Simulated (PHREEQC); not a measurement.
PHREEQC input (ion-association model, wateq4f.dat):

```
SOLUTION 1
  temp 50
  units mol/kgw
  pH 7 charge
  N(5) 0.44
  Cl 0.24
  Mg 0.12
  C(4) 1 CO2(g) -3.4
END
```

Output (species under 1e-10 mol/kgw left out):

```
Initial solution 1.

-----------------------------Solution composition------------------------------

	Elements           Molality       Moles

	C(4)              6.445e-06   6.445e-06  Equilibrium with CO2(g)
	Cl                2.400e-01   2.400e-01
	Mg                1.200e-01   1.200e-01
	N(5)              4.400e-01   4.400e-01

----------------------------Description of solution----------------------------

                                       pH  =   0.487      Charge balance
                                       pe  =   4.000
                        Activity of water  =   0.979
                 Ionic strength (mol/kgw)  =   8.000e-01
                       Mass of water (kg)  =   1.000e+00
                 Total alkalinity (eq/kg)  =  -4.400e-01
                       Total CO2 (mol/kg)  =   6.445e-06
                       Temperature (°C)  =  50.00
                  Electrical balance (eq)  =   3.006e-10
 Percent error, 100*(Cat-|An|)/(Cat+|An|)  =   0.00
                               Iterations  =  15
                                  Total H  = 1.114524e+02
                                  Total O  = 5.682623e+01

----------------------------Distribution of species----------------------------

                                               Log       Log       Log    mole V
   Species          Molality    Activity  Molality  Activity     Gamma  cm³/mol

   H+              4.400e-01   3.262e-01    -0.357    -0.487    -0.130      0.00
   H2O             5.551e+01   9.789e-01     1.744    -0.009     0.000     18.23
C(4)          6.445e-06
   CO2             6.445e-06   7.748e-06    -5.191    -5.111     0.080     (0)
Cl            2.400e-01
   Cl-             2.400e-01   1.439e-01    -0.620    -0.842    -0.222     (0)
Mg            1.200e-01
   Mg+2            1.200e-01   3.264e-02    -0.921    -1.486    -0.565     (0)
N(5)          4.400e-01
   NO3-            4.400e-01   2.459e-01    -0.357    -0.609    -0.253     (0)

------------------------------Saturation indices-------------------------------

  Phase               SI** log IAP   log K(323 K,   1 atm)

  Brucite         -15.83     -0.53   15.30  Mg(OH)2
  CO2(g)           -3.40     -5.11   -1.71  CO2
  H2(g)            -8.97    -12.22   -3.25  H2
  H2O(g)           -0.92     -0.01    0.91  H2O
  Magnesite       -13.71    -22.09   -8.38  MgCO3
  O2(g)           -57.48    -60.51   -3.03  O2

**For a gas, SI = log10(fugacity). Fugacity = pressure * phi / 1 atm.
  For ideal gases, phi = 1.
```

This is a speciation only: nothing precipitates in the calculation. Caution: at this ionic strength the ion-association model is outside its range; a Pitzer model would be the better tool where its parameters exist. Species that the database lacks are ignored. At this temperature some constants are extrapolated from 25 °C, and those without enthalpy data are left unchanged. Rows of some solids may be left out of the saturation table. The pe isn't typed and stays at its default of 4, so the indices of metals, sulfur and redox gases mean little. Solids whose constants lack an enthalpy keep their 25 °C log K in the table.
